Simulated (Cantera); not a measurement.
A freely propagating, adiabatic, planar premixed flame of 4.25 % C2H6, 20.1 % O2, 75.6 % N2, unburnt at 350 K and 0.133 bar; multicomponent transport, grid criteria slope 0.08 and curve 0.16, no radiation.

Cantera simulation using GRI-Mech 3.0 (53 species, 325 reactions); the numbers are that mechanism's predictions, not measurements. Burning velocities carry a grid error of a few per cent, more on coarse grids.

### Question
Predict: laminar burning velocity; thermal thickness; peak x(H2); peak x(H2O2); peak x(H).

### Answer
```json
{
 "laminar_burning_velocity": "55.6 cm/s",
 "thermal_thickness": "2.50 mm",
 "peak x(H2)": "0.0129",
 "peak x(H2O2)": "3.16e-5",
 "peak x(H)": "0.00793"
}
```
